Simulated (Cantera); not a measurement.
A closed system holds: 1 mol CHF₃, 5.4 mol H₂, equilibrated at 1423 K and 3.60e-5 bar.

Method: chemical equilibrium by Gibbs-energy minimisation in Cantera with the NASA 1993 tables (ideal gas, pure condensed phases). Candidate condensed phases: C, C₆H₆, C₇H₈, C₈H₁₈; 95 gas species. The numbers say what is thermodynamically allowed, not how fast it happens.

Base state: H₂ 0.594, HF 0.405, H 0.000853 (mole fractions); condensed: C(graphite).

### Question
What changes in the equilibrium state with this change: temperature from 1423 K to 2700 K?

### Answer
```
species             before     after
----------------  --------  --------
H                 0.000853     0.725
HF                   0.405     0.160
F                  8.91e-9    0.0668
H₂                   0.594   0.00586
C                    <1e-9    0.0230
C₃                   <1e-9    0.0145
C₂                   <1e-9   0.00357
CF                   <1e-9   0.00150
C₂H                  <1e-9  0.000277
C₅                   <1e-9   1.48e-5
C(graphite), mol     1.000         0
```

### Question
What changes in the equilibrium state with this change: pressure from 3.60e-5 bar to 1.00 bar?

### Answer
```json
[
 {"species": "H₂", "before": "0.594", "after": "0.593"},
 {"species": "HF", "before": "0.405", "after": "0.406"},
 {"species": "CH₄", "before": "4.84e-8", "after": "0.00134"},
 {"species": "H", "before": "0.000853", "after": "5.11e-6"},
 {"species": "C(graphite), mol", "before": "1.000", "after": "0.990"}
]
```
